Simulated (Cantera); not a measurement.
A Cantera script and its output.

```python
import numpy as np
import cantera as ct

gas = ct.Solution("gri30.yaml")
gas.TPX = 925, 1900000, {'C2H4': 0.021, 'O2': 0.0042, 'N2': 1}
reactor = ct.IdealGasConstPressureReactor(gas, energy="off", clone=False)
net = ct.ReactorNet([reactor])
net.rtol, net.atol = 1e-08, 1e-18
show = ['C2H4', 'O2', 'CO', 'CH3', 'H2', 'N2O']
times = np.geomspace(0.0005, 300, 9)

steps = ct.SolutionArray(gas, extra=["t"])
rows = []
print(f"{'t/s':>10s}{'T/K':>9s}{'P/Pa':>11s}" + "".join(f"{s:>11s}" for s in show))
for t in times:
    while net.time < t:
        t_next = net.step()
        steps.append(gas.state, t=t_next)
    rows.append([np.interp(t, steps.t, y) for y in (steps.T, steps.P, *steps(*show).X.T)])
    print(f"{t:10.3e}{rows[-1][0]:9.1f}{rows[-1][1]:11.4g}" + "".join(f"{x:11.3e}" for x in rows[-1][2:]))
rate = np.gradient(steps.T, steps.t)
print("integrator steps:", len(steps.t))
if steps.T.max() > steps.T[0] + 200:
    print(f"time of steepest temperature rise: {steps.t[rate.argmax()]:.4e} s")
gas.TPX = 925, 1900000, {'C2H4': 0.021, 'O2': 0.0042, 'N2': 1}
gas.equilibrate("TP")
print(f"equilibrium (TP): T = {gas.T:.1f} K  " + "  ".join(f"{s} {gas[s].X[0]:.3e}" for s in show))
```

Output:

```
       t/s      T/K       P/Pa       C2H4         O2         CO        CH3         H2        N2O
 5.000e-04    925.0    1.9e+06  2.048e-02  4.097e-03  3.646e-16  3.548e-17  4.709e-12  8.329e-20
 2.638e-03    925.0    1.9e+06  2.048e-02  4.097e-03  2.320e-15  4.261e-17  2.484e-11  4.429e-19
 1.392e-02    925.0    1.9e+06  2.048e-02  4.097e-03  1.311e-14  4.543e-17  1.311e-10  2.434e-18
 7.341e-02    925.0    1.9e+06  2.048e-02  4.097e-03  8.178e-14  6.191e-17  6.914e-10  1.581e-17
 3.873e-01    925.0    1.9e+06  2.048e-02  4.097e-03  9.651e-13  2.321e-16  3.648e-09  2.135e-16
 2.043e+00    925.0    1.9e+06  2.048e-02  4.097e-03  4.831e-10  9.134e-14  1.940e-08  1.068e-13
 1.078e+01    925.0    1.9e+06  1.644e-02  7.533e-18  3.581e-03  1.333e-09  2.403e-04  6.453e-10
 5.687e+01    925.0    1.9e+06  1.626e-02  2.792e-19  3.940e-03  1.362e-09  2.765e-04  5.677e-10
 3.000e+02    925.0    1.9e+06  1.586e-02  1.635e-19  4.320e-03  1.109e-09  2.024e-04  2.899e-10
integrator steps: 2439
equilibrium (TP): T = 925.0 K  C2H4 5.846e-03  O2 2.317e-36  CO 8.143e-03  CH3 1.176e-09  H2 1.030e-04  N2O 2.047e-26
```

Model: GRI-Mech 3.0 (53 species, 325 reactions), integrated in Cantera. GRI-Mech 3.0 was tuned for natural gas; its chemistry of ethylene as a main component is partial and can be far from experiment. GRI-Mech 3.0 stops at C3 and has no aromatics, soot or wall deposition, so with more carbon than oxygen in the feed, carbon stays in small species such as C2H2 where larger ones or solid carbon would form. The pressure lies above the range GRI-Mech 3.0 was tuned for (to about 10 atm). Below about 1000 K GRI-Mech 3.0 lacks low-temperature oxidation paths.
